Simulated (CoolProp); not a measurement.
A simple Rankine cycle with isopentane: condensing at 308.15 K, boiler at 1.35 MPa, turbine inlet 499 K, turbine efficiency 0.75, pump efficiency 0.8, no recuperator. Each further row changes one setting.

Values from CoolProp's reference Helmholtz-energy equation of state, Lemmon 2006. It is a short technical equation, of lower accuracy than the large ones.

| case | thermal efficiency (%) | net work (kJ/kg) | heat in (kJ/kg) | turbine exit temperature (K) | volume ratio over the turbine |
|---|---|---|---|---|---|
| as stated | 12.1 | 88.0 | 726 | 453.9 | 10.6 |
| condensing temperature 300.15 K | 13.2 | 98.0 | 744 | 449.4 | 13.8 |
| boiler pressure 0.945 MPa | 10.5 | 76.9 | 734 | 461.9 | 7.25 |
| turbine efficiency 0.65 | 10.5 | 75.9 | 726 | 459.0 | 10.7 |
